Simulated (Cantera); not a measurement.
## Gas-phase reforming

An isothermal, constant-pressure homogeneous reactor starts with CH4 : CO2 : H2 : N2 = 1 : 0.54 : 0.11 : 0.033 (molar parts), at 1875 K and 100000 Pa.

Cantera simulation using GRI-Mech 3.0 (53 species, 325 reactions); the numbers are that mechanism's predictions, not measurements. GRI-Mech 3.0 stops at C3 and has no aromatics, soot or wall deposition, so with more carbon than oxygen in the feed, carbon stays in small species such as C2H2 where larger ones or solid carbon would form.

```json
[
 {"t (s)": "3.00e-6", "x CH4": "0.593", "x CO2": "0.321", "x H2": "0.0657", "x CO": "6.87e-6", "x HO2": "<1e-12"},
 {"t (s)": "1.35e-5", "x CH4": "0.589", "x CO2": "0.320", "x H2": "0.0675", "x CO": "7.28e-5", "x HO2": "<1e-12"},
 {"t (s)": "6.04e-5", "x CH4": "0.553", "x CO2": "0.315", "x H2": "0.0904", "x CO": "0.00122", "x HO2": "<1e-12"},
 {"t (s)": "0.000271", "x CH4": "0.370", "x CO2": "0.270", "x H2": "0.242", "x CO": "0.0130", "x HO2": "<1e-12"},
 {"t (s)": "0.00122", "x CH4": "0.158", "x CO2": "0.170", "x H2": "0.395", "x CO": "0.0676", "x HO2": "1.88e-12"},
 {"t (s)": "0.00546", "x CH4": "0.0402", "x CO2": "0.0398", "x H2": "0.411", "x CO": "0.183", "x HO2": "1.65e-12"},
 {"t (s)": "0.0245", "x CH4": "0.0181", "x CO2": "0.0147", "x H2": "0.463", "x CO": "0.241", "x HO2": "<1e-12"},
 {"t (s)": "0.110", "x CH4": "0.0104", "x CO2": "0.00558", "x H2": "0.537", "x CO": "0.303", "x HO2": "<1e-12"},
 {"t (s)": "0.493", "x CH4": "0.00456", "x CO2": "0.000355", "x H2": "0.576", "x CO": "0.334", "x HO2": "<1e-12"},
 {"t (s)": "2.21", "x CH4": "0.00392", "x CO2": "2.88e-7", "x H2": "0.579", "x CO": "0.337", "x HO2": "<1e-12"},
 {"t (s)": "9.93", "x CH4": "0.00392", "x CO2": "2.81e-7", "x H2": "0.579", "x CO": "0.337", "x HO2": "<1e-12"},
 {"t (s)": "44.6", "x CH4": "0.00392", "x CO2": "2.81e-7", "x H2": "0.579", "x CO": "0.337", "x HO2": "<1e-12"},
 {"t (s)": "200", "x CH4": "0.00392", "x CO2": "2.81e-7", "x H2": "0.579", "x CO": "0.337", "x HO2": "<1e-12"}
]
```
x: mole fraction; the columns are a selection and need not sum to one.

Equilibrium at this temperature and pressure: CH4 0.00376, CO2 2.92e-7, H2 0.579, CO 0.336, HO2 <1e-12 (gas phase only).
